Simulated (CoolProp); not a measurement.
The fluid at 298.15 K and 0.154 MPa is throttled through a valve to 0.0681 MPa with no heat exchange. The same conditions are run with several fluids, on thermodynamics alone (safety and materials aside).

Model: reference Helmholtz-energy equation of state of each fluid (cyclopropane: Polt 1992; methane: Setzmann 1991; chloromethane (R40): Thol 2014; 1-butene: Lemmon 2005; hydrogen chloride: Thol 2018), in CoolProp. The equations of Platzer and Polt are older, rougher fits.

```
fluid                temperature change (K)  final density (kg/m³)
-------------------  ----------------------  ---------------------
cyclopropane                            ___                   1.18
methane                                 ___                    ___
chloromethane (R40)                     ___                   1.42
1-butene                               -2.5                    ___
hydrogen chloride                       ___                   1.01
```

Fill in the missing entries.


- cyclopropane, temperature change (K): -2.1
- methane, temperature change (K): -0.4
- methane, final density (kg/m³): 0.442
- chloromethane (R40), temperature change (K): -3.2
- 1-butene, final density (kg/m³): 1.58
- hydrogen chloride, temperature change (K): -1.4
